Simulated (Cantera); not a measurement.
A closed system holds: 1 mol C2F6, 0.11 mol HCl, equilibrated at 3323.15 K and 97.5 Torr.

Equilibrium computed with Cantera from the NASA thermochemical tables; the gas is ideal and each condensed phase is pure. Candidate condensed phases: C, C6H6, C7H8, C8H18; 118 gas species. The feed counts by its element totals alone. Equilibrium is a limit: real reactors are often held back by kinetics, nucleation or transport.

Base state: F 0.705, CF 0.130, CF2 0.0807, C3 0.0354, Cl 0.0186, HF 0.0183, C 0.00545, C2 0.00439 (mole fractions); condensed: gas only.

What changes in the equilibrium state with this change: pressure from 97.5 Torr to 0.900 Torr?


| species | before | after |
|---|---|---|
| F | 0.705 | 0.777 |
| C | 0.00545 | 0.116 |
| C3 | 0.0354 | 0.0294 |
| CF | 0.130 | 0.0282 |
| CF2 | 0.0807 | 0.000179 |
| C2 | 0.00439 | 0.0185 |
| HF | 0.0183 | 0.00553 |
| Cl | 0.0186 | 0.0149 |
| CF3 | 0.000268 | 6.03e-9 |
| CF4 | 1.83e-5 | <1e-9 |
| C2F2 | 9.07e-5 | 3.96e-8 |
| ClF | 1.03e-5 | 8.36e-8 |

What changes in the equilibrium state with this change: HCl from 0.11 to 1.3 mol?


```
species   before     after
-------  -------  --------
F          0.705     0.472
Cl        0.0186     0.174
HF        0.0183     0.169
CF2       0.0807    0.0375
CF         0.130    0.0900
C3        0.0354    0.0392
H2       8.57e-8   1.64e-5
HCl      7.58e-6  0.000979
Cl2      1.80e-7   1.57e-5
C2H      9.04e-6  0.000134
```
The tables' values for CCl are old estimates; treat these amounts as uncertain.
